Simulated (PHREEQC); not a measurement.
0.41 mol of Quartz (SiO2) reacts with 1 kg of water at 25 °C by the database's rate law, with 2 m² per mol, salt factor 1. Oxygen is held at 0.21 atm. CO2 is held at log p = -3.4 (atm). No other solid was allowed to form.

Model: ion-association model, phreeqc.dat, run in PHREEQC.

```json
[
 {"time (s)": "3120000", "pH": "5.61", "dissolved Si (mol/kgw)": "5.20e-8", "SI of Quartz": "-3.30"},
 {"time (s)": "6250000", "pH": "5.61", "dissolved Si (mol/kgw)": "1.04e-7", "SI of Quartz": "-3.00"},
 {"time (s)": "9380000", "pH": "5.61", "dissolved Si (mol/kgw)": "1.56e-7", "SI of Quartz": "-2.83"},
 {"time (s)": "1.25e7", "pH": "5.61", "dissolved Si (mol/kgw)": "2.08e-7", "SI of Quartz": "-2.70"},
 {"time (s)": "1.56e7", "pH": "5.61", "dissolved Si (mol/kgw)": "2.60e-7", "SI of Quartz": "-2.60"},
 {"time (s)": "1.88e7", "pH": "5.61", "dissolved Si (mol/kgw)": "3.12e-7", "SI of Quartz": "-2.53"},
 {"time (s)": "2.19e7", "pH": "5.61", "dissolved Si (mol/kgw)": "3.64e-7", "SI of Quartz": "-2.46"},
 {"time (s)": "2.50e7", "pH": "5.61", "dissolved Si (mol/kgw)": "4.16e-7", "SI of Quartz": "-2.40"},
 {"time (s)": "2.81e7", "pH": "5.61", "dissolved Si (mol/kgw)": "4.67e-7", "SI of Quartz": "-2.35"},
 {"time (s)": "3.12e7", "pH": "5.61", "dissolved Si (mol/kgw)": "5.19e-7", "SI of Quartz": "-2.30"},
 {"time (s)": "3.44e7", "pH": "5.61", "dissolved Si (mol/kgw)": "5.71e-7", "SI of Quartz": "-2.26"},
 {"time (s)": "3.75e7", "pH": "5.61", "dissolved Si (mol/kgw)": "6.23e-7", "SI of Quartz": "-2.23"},
 {"time (s)": "4.06e7", "pH": "5.61", "dissolved Si (mol/kgw)": "6.74e-7", "SI of Quartz": "-2.19"},
 {"time (s)": "4.38e7", "pH": "5.61", "dissolved Si (mol/kgw)": "7.26e-7", "SI of Quartz": "-2.16"},
 {"time (s)": "4.69e7", "pH": "5.61", "dissolved Si (mol/kgw)": "7.78e-7", "SI of Quartz": "-2.13"},
 {"time (s)": "5.00e7", "pH": "5.61", "dissolved Si (mol/kgw)": "8.30e-7", "SI of Quartz": "-2.10"}
]
```
